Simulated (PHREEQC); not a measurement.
Part of a PHREEQC output (ion-association model, phreeqc.dat) (species under 1e-09 mol/kgw left out):

```
Initial solution 1.

-----------------------------Solution composition------------------------------

	Elements           Molality       Moles

	Cl                2.700e-04   2.700e-04
	Fe(2)             2.800e-03   2.800e-03
	Mg                3.800e-04   3.800e-04
	Na                6.000e-03   6.000e-03
	S(6)              6.180e-03   6.180e-03

----------------------------Description of solution----------------------------

                                       pH  =   4.034      Charge balance
                                       pe  =   4.000
    Specific Conductance (µS/cm,  94°C)  = 3190
                        Density (g/cm³)  =   0.96343
                               Volume (L)  =   1.03890
                        Activity of water  =   1.000
                 Ionic strength (mol/kgw)  =   1.581e-02
                       Mass of water (kg)  =   1.000e+00
                 Total alkalinity (eq/kg)  =  -2.700e-04
                       Temperature (°C)  =  94.00
                  Electrical balance (eq)  =  -1.358e-12
 Percent error, 100*(Cat-|An|)/(Cat+|An|)  =  -0.00
                               Iterations  =   7
                                  Total H  = 1.110127e+02
                                  Total O  = 5.553094e+01

----------------------------Distribution of species----------------------------

                                               Log       Log       Log    mole V
   Species          Molality    Activity  Molality  Activity     Gamma  cm³/mol

   H+              1.046e-04   9.245e-05    -3.980    -4.034    -0.054      0.00
   OH-             5.786e-09   4.986e-09    -8.238    -8.302    -0.065     -5.27
   H2O             5.551e+01   9.998e-01     1.744    -0.000     0.000     18.72
Cl            2.700e-04
   Cl-             2.697e-04   2.327e-04    -3.569    -3.633    -0.064     16.75
   FeCl+           3.481e-07   3.010e-07    -6.458    -6.521    -0.063     (0)
Fe(2)         2.800e-03
   Fe+2            1.615e-03   9.371e-04    -2.792    -3.028    -0.236    -19.85
   FeSO4           1.183e-03   1.187e-03    -2.927    -2.926     0.002    -17.41
   FeHSO4+         1.845e-06   1.595e-06    -5.734    -5.797    -0.063     (0)
   FeCl+           3.481e-07   3.010e-07    -6.458    -6.521    -0.063     (0)
   FeOH+           2.428e-07   2.109e-07    -6.615    -6.676    -0.061     (0)
Mg            3.800e-04
   MgSO4           2.258e-04   2.266e-04    -3.646    -3.645     0.002      7.15
   Mg+2            1.542e-04   8.929e-05    -3.812    -4.049    -0.237    -24.40
Na            6.000e-03
   Na+             5.893e-03   5.109e-03    -2.230    -2.292    -0.062      0.40
   NaSO4-          1.073e-04   9.340e-05    -3.969    -4.030    -0.060      7.82
S(6)          6.180e-03
   SO4-2           4.499e-03   2.557e-03    -2.347    -2.592    -0.245     14.24
   FeSO4           1.183e-03   1.187e-03    -2.927    -2.926     0.002    -17.41
   MgSO4           2.258e-04   2.266e-04    -3.646    -3.645     0.002      7.15
   HSO4-           1.638e-04   1.416e-04    -3.786    -3.849    -0.063     41.11
   NaSO4-          1.073e-04   9.340e-05    -3.969    -4.030    -0.060      7.82
   FeHSO4+         1.845e-06   1.595e-06    -5.734    -5.797    -0.063     (0)

------------------------------Saturation indices-------------------------------

  Phase               SI** log IAP   log K(367 K,   1 atm)

  H2(g)           -16.35    -19.46   -3.11  H2
  H2O(g)           -0.10     -0.00    0.10  H2O
  Halite           -7.54     -5.92    1.62  NaCl
  Melanterite      -3.95     -5.62   -1.67  FeSO4:7H2O
  O2(g)           -32.26    -35.38   -3.11  O2

**For a gas, SI = log10(fugacity). Fugacity = pressure * phi / 1 atm.
  For ideal gases, phi = 1.
```

**Question.** What share of the Fe does its main species hold, and what mean charge does dissolved Fe carry?

**Answer.** Fe+2 holds 58 % of the Fe; over all its species the charge per Fe is 1.15.

Precipitation was switched off in this run. Species that the database lacks are ignored. Constants without temperature data keep their 25 °C values here. Rows of some solids may be left out of the saturation table. The pe isn't typed and stays at its default of 4, so the indices of metals, sulfur and redox gases mean little. Solids whose constants lack an enthalpy keep their 25 °C log K in the table.
